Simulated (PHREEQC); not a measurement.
Predominance of Ca at 40 °C: total Ca 3e-05 mol/kgw, S(6) 0.00021, in an inert sodium salt; pH is set by adding NaOH or an inert acid, and the ionic strength runs from 0.10 to 0.42 mol/kgw over the map. No CO2 enters from the air. The second axis is log10 of total P in mol/kgw; Ca is present as Ca, under 0.21 atm of O2. Only these solids could form: Gypsum, Portlandite, Hydroxyapatite.  Each point names the form that holds most of the Ca.

All values are PHREEQC results (ion-association model, wateq4f.dat), not measurements.

```
log total P | pH from 1 to 9 in steps of 0.67
  -1.2 | AAAAAAAAACBBB
 -1.53 | AAAAAAAAACBBB
 -1.87 | AAAAAAAAAABBB
  -2.2 | AAAAAAAAAABBB
 -2.53 | AAAAAAAAAAABB
 -2.87 | AAAAAAAAAAABB
  -3.2 | AAAAAAAAAAABB
 -3.53 | AAAAAAAAAAAAB
 -3.87 | AAAAAAAAAAAAB
  -4.2 | AAAAAAAAAAAAB
 -4.53 | AAAAAAAAAAAAA
 -4.87 | AAAAAAAAAAAAA
  -5.2 | AAAAAAAAAAAAA
```

Key: A = Ca+2, B = Hydroxyapatite (solid), C = CaHPO4 (aq).

Phases and species missing from the database can't appear, and slow reactions may keep a real system off this map. H3PO4, which wateq4f.dat lacks, is added to it with the constant of phreeqc.dat. At this temperature some constants are extrapolated from 25 °C, and those without enthalpy data are left unchanged.
